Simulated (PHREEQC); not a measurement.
**Acid mine or pickling water: speciation**

A made-up water analysis in mmol/kgw, 25 °C, pH 2.11, pe 10.8:

```tsv
constituent	mmol/kgw
Na	104
K	0.00892
Ca	2.73
Mg	11.2
Cl	43.2
S(6)	52.2
Cu(2)	0.0665
Fe(3)	0.0471
Zn	0.117
```

Valence states are taken as typed.

The numbers come from PHREEQC with the ion-association model, phreeqc.dat.

Question: Give the saturation index SI = log(IAP/K) of Fe(OH)3(a) (Fe(OH)3), Halite (NaCl), Gypsum (CaSO4:2H2O), Goethite (FeOOH), Hematite (Fe2O3), before anything precipitates. Which could form?

Answer: Fe(OH)3(a) -5.18; Halite -4.19; Gypsum -0.67; Goethite +0.71; Hematite +3.43. Supersaturated: Goethite, Hematite. (pH 2.11.)
